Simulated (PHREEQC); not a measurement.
BaCl2 is added in steps, without added water, to 1 kg of water holding 0.0028 mol/kgw CuSO4, 0.0021 mol/kgw H2SO4 and 0.00036 mol/kgw FeCl3, at 25 °C. O2 is buffered at 0.21 atm. No CO2 enters from the air. Only these solids could form: Barite, Fe(OH)3(a).

Base run: PHREEQC, ion-association model, phreeqc.dat. Each further column changes one thing. The table gives Ba+2 (mol/kgw).

| BaCl2 added (mol) | base | FeCl3 from 0.00036 to 0.00018 mol/kgw | CuSO4 from 0.0028 to 0.00056 mol/kgw | temperature from 25 to 80 °C | no solid may form |
|---|---|---|---|---|---|
| 0 | 0 | 0 | 0 | 0 | 0 |
| 0.00098 | 1.42e-7 | 1.36e-7 | 2.69e-7 | 4.47e-7 | 0.000626 |
| 0.00196 | 1.95e-7 | 1.84e-7 | 7.14e-7 | 6.23e-7 | 0.00131 |
| 0.00294 | 3.05e-7 | 2.83e-7 | 0.000282 | 9.84e-7 | 0.00203 |
| 0.00392 | 6.53e-7 | 5.89e-7 | 0.00126 | 2.08e-6 | 0.00279 |
| 0.0049 | 2.70e-5 | 2.51e-5 | 0.00224 | 4.67e-5 | 0.00358 |
| 0.00588 | 0.000981 | 0.000981 | 0.00322 | 0.000982 | 0.00440 |
| 0.00686 | 0.00196 | 0.00196 | 0.00420 | 0.00196 | 0.00524 |
| 0.00784 | 0.00294 | 0.00294 | 0.00518 | 0.00294 | 0.00609 |
| 0.00882 | 0.00392 | 0.00392 | 0.00616 | 0.00392 | 0.00696 |
| 0.0098 | 0.00490 | 0.00490 | 0.00714 | 0.00490 | 0.00784 |

 Constants without temperature data keep their 25 °C values here. In at least one series the solution becomes supersaturated in solids that the run did not let form, among them Barite.
